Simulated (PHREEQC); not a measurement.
Model water analysis in mg/L, 25 °C, pH 7.65, pe 12.6:

```json
[
 {"constituent": "Na", "mg/L": "164"},
 {"constituent": "K", "mg/L": "3.06"},
 {"constituent": "Ca", "mg/L": "46.8"},
 {"constituent": "Mg", "mg/L": "21.8"},
 {"constituent": "Cl", "mg/L": "53.4"},
 {"constituent": "S(6) as SO4", "mg/L": "207"},
 {"constituent": "Alkalinity as HCO3", "mg/L": "354"},
 {"constituent": "N(5) as NO3", "mg/L": "0.804"},
 {"constituent": "O(0) (dissolved oxygen)", "mg/L": "0.217"},
 {"constituent": "Ba", "mg/L": "8.25"},
 {"constituent": "Cu(2)", "mg/L": "0.193"},
 {"constituent": "Pb", "mg/L": "0.804"}
]
```

Valence states are taken as typed.

All values are PHREEQC results (ion-association model, wateq4f.dat), not measurements.

Precipitation was switched off in this run.

Question: Order these Ca species by the share of Ca that they hold, largest first: CaCO3, Ca+2, CaSO4, CaHCO3+.

Answer: Ca+2 (83 %), CaSO4 (12 %), CaHCO3+ (3.8 %), CaCO3 (0.92 %)

Question: Order these C species by the share of C that they hold, largest first: CO2, MgHCO3+, HCO3-, NaHCO3, CaHCO3+.

Answer: HCO3- (94 %), CO2 (4.2 %), CaHCO3+ (0.73 %), MgHCO3+ (0.51 %), NaHCO3 (0.29 %)

The pH is 7.65 and the ionic strength 0.0144 mol/kgw. Examples of supersaturated solids here: Barite, Cerrusite. Others may be too. The database's constant for dissolved Cu(OH)2 is higher than later reviews accept.
